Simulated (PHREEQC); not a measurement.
## Buffer (model solution)

A solution holds 45 mmol/kgw HF, 3.8 mmol/kgw Na2HPO4 and 4.5 mmol/kgw NaCl, at 25 °C. It is in equilibrium with CO2 at log p = -2 (atm). Otherwise closed; pH follows from the charge balance.

The numbers come from PHREEQC with the ion-association model, phreeqc.dat.

Each row changes one thing in this solution. This is a speciation only: nothing precipitates in the calculation.

| case | pH | ionic strength (mol/kgw) | HF (mol/kgw) | F- (mol/kgw) | H2PO4- (mol/kgw) | H3PO4 (mol/kgw) | SI of Halite (NaCl) |
|---|---|---|---|---|---|---|---|
| as made | 2.46 | 0.0159 | 0.0351 | 0.00774 | 0.00262 | 0.00118 | -5.94 |
| diluted 5-fold with water | 2.77 | 0.00422 | 0.00623 | 0.00264 | 0.000617 | 0.000143 | -7.29 |
| diluted 100-fold with water | 3.56 | 0.000403 | 0.000129 | 0.000320 | 3.65e-5 | 1.45e-6 | -9.85 |
| 0.076 mol/kgw HCl added | 1.24 | 0.0818 | 0.0441 | 0.000664 | 0.000492 | 0.00331 | -4.79 |
| Na2HPO4 from 0.0038 to 0.00342 mol/kgw | 2.44 | 0.0153 | 0.0355 | 0.00747 | 0.00233 | 0.00109 | -5.97 |
| diluted 2-fold with water | 2.59 | 0.00885 | 0.0170 | 0.00487 | 0.00141 | 0.000487 | -6.52 |
| 0.0008 mol/kgw KCl added | 2.46 | 0.0167 | 0.0351 | 0.00775 | 0.00262 | 0.00118 | -5.88 |

Complexes and solids missing from the database can't appear.
